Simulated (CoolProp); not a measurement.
A single-stage vapour-compression cycle with the fluid: evaporating at 290.15 K (dew point), condensing at 357.15 K (bubble point), superheat 2 K, subcooling 8 K, compressor efficiency 0.6, no pressure losses. The same conditions are run with several fluids, on thermodynamics alone (safety and materials aside).

The numbers come from the reference Helmholtz-energy equation of state of each fluid (1-butene: Lemmon 2005; trans-2-butene: Lemmon 2005; R236EA: Rui 2013; R245ca: Zhou 2016; R21: Platzer 1990; methanol: de Reuck 1993) in CoolProp. The equations of Platzer and Polt are older, rougher fits.

```json
[
 {"fluid": "1-butene", "cooling COP": "(withheld)", "pressure ratio": "5.61", "discharge temperature (K)": "377.5", "refrigerating effect (kJ/kg)": "228", "volumetric capacity (kJ/m³)": "1310"},
 {"fluid": "trans-2-butene", "cooling COP": "(withheld)", "pressure ratio": "6.01", "discharge temperature (K)": "378.5", "refrigerating effect (kJ/kg)": "(withheld)", "volumetric capacity (kJ/m³)": "1100"},
 {"fluid": "R236EA", "cooling COP": "1.76", "pressure ratio": "7.13", "discharge temperature (K)": "360.7", "refrigerating effect (kJ/kg)": "84.5", "volumetric capacity (kJ/m³)": "867"},
 {"fluid": "R245ca", "cooling COP": "1.95", "pressure ratio": "(withheld)", "discharge temperature (K)": "368.7", "refrigerating effect (kJ/kg)": "127", "volumetric capacity (kJ/m³)": "525"},
 {"fluid": "R21", "cooling COP": "(withheld)", "pressure ratio": "6.83", "discharge temperature (K)": "425.4", "refrigerating effect (kJ/kg)": "172", "volumetric capacity (kJ/m³)": "1050"},
 {"fluid": "methanol", "cooling COP": "(withheld)", "pressure ratio": "18.8", "discharge temperature (K)": "564.8", "refrigerating effect (kJ/kg)": "1030", "volumetric capacity (kJ/m³)": "153"}
]
```

### Question
Complete the blanks.

### Answer

- 1-butene, cooling COP: 1.93
- trans-2-butene, cooling COP: 1.98
- trans-2-butene, refrigerating effect (kJ/kg): 248
- R245ca, pressure ratio: 8.69
- R21, cooling COP: 2.14
- methanol, cooling COP: 2.19
